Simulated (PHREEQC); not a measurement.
Part of a PHREEQC output (ion-association model, wateq4f.dat) (species under 1e-09 mol/kgw left out):

```
Initial solution 1.

-----------------------------Solution composition------------------------------

	Elements           Molality       Moles

	As(5)             1.000e-02   1.000e-02
	S(6)              5.500e-03   5.500e-03
	Zn                5.500e-03   5.500e-03

----------------------------Description of solution----------------------------

                                       pH  =   2.368      Charge balance
                                       pe  =   4.000
                        Activity of water  =   1.000
                 Ionic strength (mol/kgw)  =   2.119e-02
                       Mass of water (kg)  =   1.000e+00
                 Total alkalinity (eq/kg)  =  -1.000e-02
                       Temperature (°C)  =  25.00
                  Electrical balance (eq)  =   1.071e-12
 Percent error, 100*(Cat-|An|)/(Cat+|An|)  =   0.00
                               Iterations  =   9
                                  Total H  = 1.110424e+02
                                  Total O  = 5.556822e+01

----------------------------Distribution of species----------------------------

                                               Log       Log       Log    mole V
   Species          Molality    Activity  Molality  Activity     Gamma  cm³/mol

   H+              4.827e-03   4.283e-03    -2.316    -2.368    -0.052      0.00
   H2O             5.551e+01   9.996e-01     1.744    -0.000     0.000     18.07
As(5)         1.000e-02
   H2AsO4-         5.753e-03   4.993e-03    -2.240    -2.302    -0.062     (0)
   H3AsO4          4.246e-03   4.267e-03    -2.372    -2.370     0.002     (0)
   HAsO4-2         1.422e-07   8.065e-08    -6.847    -7.093    -0.246     (0)
S(6)          5.500e-03
   SO4-2           3.364e-03   1.933e-03    -2.473    -2.714    -0.241     (0)
   ZnSO4           1.146e-03   1.151e-03    -2.941    -2.939     0.002     (0)
   HSO4-           9.267e-04   8.051e-04    -3.033    -3.094    -0.061     (0)
   Zn(SO4)2-2      3.190e-05   1.809e-05    -4.496    -4.742    -0.246     (0)
Zn            5.500e-03
   Zn+2            4.322e-03   2.541e-03    -2.364    -2.595    -0.231     (0)
   ZnSO4           1.146e-03   1.151e-03    -2.941    -2.939     0.002     (0)
   Zn(SO4)2-2      3.190e-05   1.809e-05    -4.496    -4.742    -0.246     (0)

------------------------------Saturation indices-------------------------------

  Phase               SI** log IAP   log K(298 K,   1 atm)

  As2O5(cr)       -12.97     -4.74    8.23  As2O5
  Bianchite        -3.54     -5.31   -1.76  ZnSO4:6H2O
  Goslarite        -3.35     -5.31   -1.96  ZnSO4:7H2O
  H2(g)           -12.74    -15.89   -3.15  H2
  H2O(g)           -1.51     -0.00    1.51  H2O
  O2(g)           -57.72    -60.61   -2.89  O2
  Zincite(c)       -9.00      2.14   11.14  ZnO
  Zincosite        -8.32     -5.31    3.01  ZnSO4
  Zn(OH)2-a       -10.31      2.14   12.45  Zn(OH)2
  Zn(OH)2-b        -9.61      2.14   11.75  Zn(OH)2
  Zn(OH)2-c       -10.06      2.14   12.20  Zn(OH)2
  Zn(OH)2-e        -9.36      2.14   11.50  Zn(OH)2
  Zn(OH)2-g        -9.57      2.14   11.71  Zn(OH)2
  Zn2(OH)2SO4     -10.67     -3.17    7.50  Zn2(OH)2SO4
  Zn3O(SO4)2      -27.50     -8.48   19.02  ZnO:2ZnSO4
  Zn4(OH)6SO4     -27.29      1.11   28.40  Zn4(OH)6SO4
  ZnMetal         -36.35    -10.60   25.76  Zn
  ZnO(a)           -9.17      2.14   11.31  ZnO
  ZnSO4:H2O        -4.74     -5.31   -0.57  ZnSO4:H2O

**For a gas, SI = log10(fugacity). Fugacity = pressure * phi / 1 atm.
  For ideal gases, phi = 1.
```

What share of the S does its main species hold, and what mean charge does dissolved S carry?

SO4-2 holds 61 % of the S; over all its species the charge per S is -1.40.

Precipitation was switched off in this run. Species that the database lacks are ignored. The database has no arsenate complexes of Zn. Rows of some solids may be left out of the saturation table. The pe isn't typed and stays at its default of 4, so the indices of metals, sulfur and redox gases mean little.
